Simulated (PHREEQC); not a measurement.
**Arsenic or selenium liquor (model solution)**

Make-up at 25 °C: 0.056 mol Na2SeO3, 0.13 mol NH3 and 4.2e-05 mol CaCl2 per kg of water. Closed to the air; pH follows from the charge balance.

Computed with PHREEQC (ion-association model, wateq4f.dat).

Q: Give the saturation index SI = log(IAP/K) of CaSeO3 (CaSeO3), Portlandite (Ca(OH)2), before anything precipitates. Which could form?

A: CaSeO3 -1.00; Portlandite -5.32. All of them are undersaturated. (pH 11.17.)

A positive SI says that a solid can form, not how fast.
